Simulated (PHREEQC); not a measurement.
Part of a PHREEQC output (ion-association model, wateq4f.dat) (species under 1e-09 mol/kgw left out):

```
Initial solution 1.

-----------------------------Solution composition------------------------------

	Elements           Molality       Moles

	Cl                1.300e-03   1.300e-03
	F                 1.400e-03   1.400e-03
	K                 9.200e-05   9.200e-05
	Na                1.300e-03   1.300e-03
	P                 4.600e-05   4.600e-05

----------------------------Description of solution----------------------------

                                       pH  =   3.247      Charge balance
                                       pe  =   4.000
                        Activity of water  =   1.000
                 Ionic strength (mol/kgw)  =   1.986e-03
                       Mass of water (kg)  =   1.000e+00
                 Total alkalinity (eq/kg)  =  -1.354e-03
                       Temperature (°C)  =  45.00
                  Electrical balance (eq)  =   8.037e-16
 Percent error, 100*(Cat-|An|)/(Cat+|An|)  =   0.00
                               Iterations  =  10
                                  Total H  = 1.110139e+02
                                  Total O  = 5.550640e+01

----------------------------Distribution of species----------------------------

                                               Log       Log       Log    mole V
   Species          Molality    Activity  Molality  Activity     Gamma  cm³/mol

   H+              5.942e-04   5.664e-04    -3.226    -3.247    -0.021      0.00
   H2O             5.551e+01   9.999e-01     1.744    -0.000     0.000     18.19
Cl            1.300e-03
   Cl-             1.300e-03   1.235e-03    -2.886    -2.908    -0.022     (0)
F             1.400e-03
   HF              7.522e-04   7.526e-04    -3.124    -3.123     0.000     (0)
   F-              6.418e-04   6.095e-04    -3.193    -3.215    -0.022     (0)
   HF2-            2.066e-06   1.962e-06    -5.685    -5.707    -0.022     (0)
   H2F2            6.982e-07   6.985e-07    -6.156    -6.156     0.000     (0)
   NaF             4.330e-07   4.332e-07    -6.364    -6.363     0.000     (0)
K             9.200e-05
   K+              9.200e-05   8.738e-05    -4.036    -4.059    -0.022     (0)
Na            1.300e-03
   Na+             1.300e-03   1.235e-03    -2.886    -2.908    -0.022     (0)
   NaF             4.330e-07   4.332e-07    -6.364    -6.363     0.000     (0)
P             4.600e-05
   H2PO4-          4.185e-05   3.979e-05    -4.378    -4.400    -0.022     (0)
   H3PO4           4.147e-06   4.149e-06    -5.382    -5.382     0.000     (0)
   HPO4-2          5.932e-09   4.846e-09    -8.227    -8.315    -0.088     (0)

------------------------------Saturation indices-------------------------------

  Phase               SI** log IAP   log K(318 K,   1 atm)

  H2(g)           -14.49    -17.72   -3.23  H2
  H2O(g)           -1.03     -0.00    1.03  H2O
  Halite           -7.44     -5.82    1.62  NaCl
  O2(g)           -47.87    -50.88   -3.01  O2

**For a gas, SI = log10(fugacity). Fugacity = pressure * phi / 1 atm.
  For ideal gases, phi = 1.
```

### Question
What share of the P does its main species hold, and what mean charge does dissolved P carry?

### Answer
H2PO4- holds 91 % of the P; over all its species the charge per P is -0.91.

No solid was allowed to form. Complexes and solids missing from the database can't appear. H3PO4, which wateq4f.dat lacks, is added to it with the constant of phreeqc.dat. At this temperature some constants are extrapolated from 25 °C, and those without enthalpy data are left unchanged. Rows of some solids may be left out of the saturation table. The pe isn't typed and stays at its default of 4, so the indices of metals, sulfur and redox gases mean little. Solids whose constants lack an enthalpy keep their 25 °C log K in the table.
